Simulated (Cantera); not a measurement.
An adiabatic, constant-volume homogeneous reactor starts with CH4 : O2 : N2 = 1 : 5.26 : 19.8 (molar parts), equivalence ratio 0.38, at 1675 K and 4.93 atm. Integrator tolerance rtol = 1e-08.

Computed with Cantera and GRI-Mech 3.0 (53 species, 325 reactions).

### Question
What does this change do: constant pressure in place of constant volume?

### Answer
```csv
quantity,before,after
time of steepest temperature rise,56.7 µs,59.2 µs
temperature at 0.800 s,2560 K,2405 K
equilibrium temperature,2560 K,2405 K
x(CH4) at 0.800 s,<1e-12 (gas-phase equilibrium <1e-12),<1e-12 (gas-phase equilibrium <1e-12)
x(O2) at 0.800 s,0.114 (gas-phase equilibrium 0.114),0.116 (gas-phase equilibrium 0.116)
x(CH2CO) at 0.800 s,<1e-12 (gas-phase equilibrium <1e-12),<1e-12 (gas-phase equilibrium <1e-12)
x(C2H) at 0.800 s,<1e-12 (gas-phase equilibrium <1e-12),<1e-12 (gas-phase equilibrium <1e-12)
x(H2O2) at 0.800 s,5.36e-7 (gas-phase equilibrium 5.36e-7),3.20e-7 (gas-phase equilibrium 3.20e-7)
x(C2H6) at 0.800 s,<1e-12 (gas-phase equilibrium <1e-12),<1e-12 (gas-phase equilibrium <1e-12)
```

### Question
What does this change do: initial temperature 1675 to 1650 K?

### Answer
| quantity | before | after |
|---|---|---|
| time of steepest temperature rise | 56.7 µs | 67.8 µs |
| temperature at 0.800 s | 2560 K | 2543 K |
| equilibrium temperature | 2560 K | 2543 K |
| x(CH4) at 0.800 s | <1e-12 (gas-phase equilibrium <1e-12) | <1e-12 (gas-phase equilibrium <1e-12) |
| x(O2) at 0.800 s | 0.114 (gas-phase equilibrium 0.114) | 0.114 (gas-phase equilibrium 0.114) |
| x(CH2CO) at 0.800 s | <1e-12 (gas-phase equilibrium <1e-12) | <1e-12 (gas-phase equilibrium <1e-12) |
| x(C2H) at 0.800 s | <1e-12 (gas-phase equilibrium <1e-12) | <1e-12 (gas-phase equilibrium <1e-12) |
| x(H2O2) at 0.800 s | 5.36e-7 (gas-phase equilibrium 5.36e-7) | 5.23e-7 (gas-phase equilibrium 5.23e-7) |
| x(C2H6) at 0.800 s | <1e-12 (gas-phase equilibrium <1e-12) | <1e-12 (gas-phase equilibrium <1e-12) |
